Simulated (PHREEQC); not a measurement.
PHREEQC input (ion-association model, wateq4f.dat):

```
SOLUTION_SPECIES
  PO4-3 + 3H+ = H3PO4  # constants of phreeqc.dat
    -log_k 21.721
    -delta_h -10.1 kJ
SOLUTION 1
  temp 10
  units mol/kgw
  pH 7 charge
  P 0.26
  S(6) 0.00042
  Zn 0.00042
END
```

Output:

```
Initial solution 1.

-----------------------------Solution composition------------------------------

	Elements           Molality       Moles

	P                 2.600e-01   2.600e-01
	S(6)              4.200e-04   4.200e-04
	Zn                4.200e-04   4.200e-04

----------------------------Description of solution----------------------------

                                       pH  =   1.374      Charge balance
                                       pe  =   4.000
                        Activity of water  =   0.995
                 Ionic strength (mol/kgw)  =   5.080e-02
                       Mass of water (kg)  =   1.000e+00
                 Total alkalinity (eq/kg)  =  -2.600e-01
                       Temperature (°C)  =  10.00
                  Electrical balance (eq)  =   4.286e-15
 Percent error, 100*(Cat-|An|)/(Cat+|An|)  =   0.00
                               Iterations  =  10
                                  Total H  = 1.117924e+02
                                  Total O  = 5.654790e+01

----------------------------Distribution of species----------------------------

                                               Log       Log       Log    mole V
   Species          Molality    Activity  Molality  Activity     Gamma  cm³/mol

   H+              4.939e-02   4.228e-02    -1.306    -1.374    -0.068      0.00
   OH-             8.453e-14   6.882e-14   -13.073   -13.162    -0.089     (0)
   H2O             5.551e+01   9.947e-01     1.744    -0.002     0.000     18.02
H(0)          2.928e-14
   H2              1.464e-14   1.481e-14   -13.835   -13.829     0.005     (0)
O(0)          0.000e+00
   O2              0.000e+00   0.000e+00   -69.828   -69.823     0.005     (0)
P             2.600e-01
   H3PO4           2.103e-01   2.128e-01    -0.677    -0.672     0.005     (0)
   H2PO4-          4.966e-02   4.127e-02    -1.304    -1.384    -0.080     (0)
   HPO4-2          1.181e-07   5.547e-08    -6.928    -7.256    -0.328     (0)
   PO4-3           2.362e-18   4.314e-19   -17.627   -18.365    -0.738     (0)
S(6)          4.200e-04
   HSO4-           2.636e-04   2.171e-04    -3.579    -3.663    -0.084     (0)
   SO4-2           1.534e-04   7.171e-05    -3.814    -4.144    -0.330     (0)
   ZnSO4           2.995e-06   3.030e-06    -5.524    -5.519     0.005     (0)
   Zn(SO4)2-2      4.322e-09   1.994e-09    -8.364    -8.700    -0.336     (0)
Zn            4.200e-04
   Zn+2            4.170e-04   2.035e-04    -3.380    -3.691    -0.311     (0)
   ZnSO4           2.995e-06   3.030e-06    -5.524    -5.519     0.005     (0)
   Zn(SO4)2-2      4.322e-09   1.994e-09    -8.364    -8.700    -0.336     (0)
   ZnOH+           1.923e-12   1.585e-12   -11.716   -11.800    -0.084     (0)
   Zn(OH)2         1.402e-18   1.418e-18   -17.853   -17.848     0.005     (0)
   Zn(OH)3-        1.280e-28   1.055e-28   -27.893   -27.977    -0.084     (0)
   Zn(OH)4-2       8.529e-40   3.935e-40   -39.069   -39.405    -0.336     (0)

------------------------------Saturation indices-------------------------------

  Phase               SI** log IAP   log K(283 K,   1 atm)

  Bianchite        -6.09     -7.85   -1.76  ZnSO4:6H2O
  Goslarite        -5.76     -7.85   -2.09  ZnSO4:7H2O
  H2(g)           -10.75    -13.83   -3.08  H2
  H2O(g)           -1.92     -0.00    1.92  H2O
  O2(g)           -67.06    -69.82   -2.77  O2
  Zincite(c)      -12.93     -0.95   11.99  ZnO
  Zincosite       -11.59     -7.84    3.76  ZnSO4
  Zn(OH)2-a       -13.40     -0.95   12.45  Zn(OH)2
  Zn(OH)2-b       -12.70     -0.95   11.75  Zn(OH)2
  Zn(OH)2-c       -13.15     -0.95   12.20  Zn(OH)2
  Zn(OH)2-e       -12.45     -0.95   11.50  Zn(OH)2
  Zn(OH)2-g       -12.66     -0.95   11.71  Zn(OH)2
  Zn2(OH)2SO4     -16.28     -8.78    7.50  Zn2(OH)2SO4
  Zn3(PO4)2:4w    -15.77    -47.81  -32.04  Zn3(PO4)2:4H2O
  Zn3O(SO4)2      -38.04    -16.62   21.43  ZnO:2ZnSO4
  Zn4(OH)6SO4     -39.08    -10.68   28.40  Zn4(OH)6SO4
  ZnMetal         -38.88    -11.69   27.19  Zn
  ZnO(a)          -12.26     -0.95   11.31  ZnO
  ZnSO4:H2O        -7.68     -7.84   -0.16  ZnSO4:H2O

**For a gas, SI = log10(fugacity). Fugacity = pressure * phi / 1 atm.
  For ideal gases, phi = 1.
```

Precipitation was switched off in this run. H3PO4, which wateq4f.dat lacks, is added to it with the constant of phreeqc.dat. Constants without temperature data keep their 25 °C values here. The database has no phosphate complexes of Zn. Rows of some solids may be left out of the saturation table. The pe isn't typed and stays at its default of 4, so the indices of metals, sulfur and redox gases mean little. Solids whose constants lack an enthalpy keep their 25 °C log K in the table.
